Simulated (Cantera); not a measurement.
Source: NASA polynomial tables (part measured, part estimated), evaluated in Cantera. Values are per mole of reaction as written; species without (g) are pure solids or liquids, kept so even where they would boil at 1 bar.

CH₄(g) + 3 CuF₂ ⇌ 3 Cu + 3 HF(g) + CHF₃(g), with ΔH° = 180.4 kJ and ΔS° = 461.7 J/K at 300 K.

Problem. How far is the shortcut ΔG° ≈ ΔH°(300 K) − T·ΔS°(300 K) from the full temperature-dependent value at 1823, 1873, 1923, 1973, 2023 K?

Solution. 
```json
[
 {"T (K)": "1823", "shortcut (kJ)": "-661.2", "full (kJ)": "-472.5", "difference (kJ)": "-188.7", "difference in log10 K": "5.41", "condensed phases": "CuF₂(l), Cu(l)"},
 {"T (K)": "1873", "shortcut (kJ)": "-684.3", "full (kJ)": "-483.7", "difference (kJ)": "-200.6", "difference in log10 K": "5.60", "condensed phases": "CuF₂(l), Cu(l)"},
 {"T (K)": "1923", "shortcut (kJ)": "-707.4", "full (kJ)": "-494.7", "difference (kJ)": "-212.7", "difference in log10 K": "5.78", "condensed phases": "CuF₂(l), Cu(l)"},
 {"T (K)": "1973", "shortcut (kJ)": "-730.5", "full (kJ)": "-505.6", "difference (kJ)": "-224.9", "difference in log10 K": "5.95", "condensed phases": "CuF₂(l), Cu(l)"},
 {"T (K)": "2023", "shortcut (kJ)": "-753.6", "full (kJ)": "-516.3", "difference (kJ)": "-237.3", "difference in log10 K": "6.13", "condensed phases": "CuF₂(l), Cu(l)"}
]
```
The shortcut ignores heat capacities and the phase changes listed.
